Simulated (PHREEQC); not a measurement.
PHREEQC input (ion-association model, wateq4f.dat):

```
SOLUTION 1
  temp 25
  units mol/kgw
  pH 7 charge
  S(6) 0.06744
  Cu(2) 0.0034
  Mn(2) 4e-05
END
```

Output (species under 1e-12 mol/kgw left out):

```
Initial solution 1.

-----------------------------Solution composition------------------------------

	Elements           Molality       Moles

	Cu(2)             3.400e-03   3.400e-03
	Mn(2)             4.000e-05   4.000e-05
	S(6)              6.744e-02   6.744e-02

----------------------------Description of solution----------------------------

                                       pH  =   1.190      Charge balance
                                       pe  =   4.000
                        Activity of water  =   0.997
                 Ionic strength (mol/kgw)  =   1.018e-01
                       Mass of water (kg)  =   1.000e+00
                 Total alkalinity (eq/kg)  =  -1.280e-01
                       Temperature (°C)  =  25.00
                  Electrical balance (eq)  =  -5.971e-11
 Percent error, 100*(Cat-|An|)/(Cat+|An|)  =  -0.00
                               Iterations  =   8
                                  Total H  = 1.111404e+02
                                  Total O  = 5.577598e+01

----------------------------Distribution of species----------------------------

                                               Log       Log       Log    mole V
   Species          Molality    Activity  Molality  Activity     Gamma  cm³/mol

   H+              7.827e-02   6.454e-02    -1.106    -1.190    -0.084      0.00
   H2O             5.551e+01   9.975e-01     1.744    -0.001     0.000     18.07
Cu(2)         3.400e-03
   Cu+2            2.285e-03   9.103e-04    -2.641    -3.041    -0.400     (0)
   CuSO4           1.115e-03   1.142e-03    -2.953    -2.942     0.010     (0)
   CuOH+           1.832e-10   1.407e-10    -9.737    -9.852    -0.115     (0)
Mn(2)         4.000e-05
   Mn+2            2.806e-05   1.118e-05    -4.552    -4.951    -0.400     (0)
   MnSO4           1.194e-05   1.222e-05    -4.923    -4.913     0.010     (0)
S(6)          6.744e-02
   HSO4-           4.973e-02   3.855e-02    -1.303    -1.414    -0.111     (0)
   SO4-2           1.658e-02   6.144e-03    -1.780    -2.212    -0.431     (0)
   CuSO4           1.115e-03   1.142e-03    -2.953    -2.942     0.010     (0)
   MnSO4           1.194e-05   1.222e-05    -4.923    -4.913     0.010     (0)

------------------------------Saturation indices-------------------------------

  Phase               SI** log IAP   log K(298 K,   1 atm)

  Antlerite       -14.87     -6.58    8.29  Cu3(OH)4SO4
  Birnessite      -35.79      7.81   43.60  MnO2
  Brochantite     -22.58     -7.24   15.34  Cu4(OH)6SO4
  Chalcanthite     -2.62     -5.26   -2.64  CuSO4:5H2O
  Cu(OH)2          -9.30     -0.66    8.64  Cu(OH)2
  CuOCuSO4        -17.44     -5.91   11.53  CuO:CuSO4
  CuSO4            -8.26     -5.25    3.01  CuSO4
  H2(g)           -10.38    -13.53   -3.15  H2
  H2O(g)           -1.51     -0.00    1.51  H2O
  Hausmannite     -58.37      2.66   61.03  Mn3O4
  Langite         -24.03     -7.24   16.79  Cu4(OH)6SO4:H2O
  Manganite       -22.72      2.62   25.34  MnOOH
  MnSO4            -9.83     -7.16    2.67  MnSO4
  Nsutite         -34.76      7.81   42.56  MnO2
  O2(g)           -62.43    -65.32   -2.89  O2
  Pyrochroite     -17.77     -2.57   15.20  Mn(OH)2
  Pyrolusite      -33.57      7.81   41.38  MnO2
  Tenorite         -8.28     -0.66    7.62  CuO

**For a gas, SI = log10(fugacity). Fugacity = pressure * phi / 1 atm.
  For ideal gases, phi = 1.
```

This is a speciation only: nothing precipitates in the calculation. Species that the database lacks are ignored. Rows of some solids may be left out of the saturation table. The pe isn't typed and stays at its default of 4, so the indices of metals, sulfur and redox gases mean little.
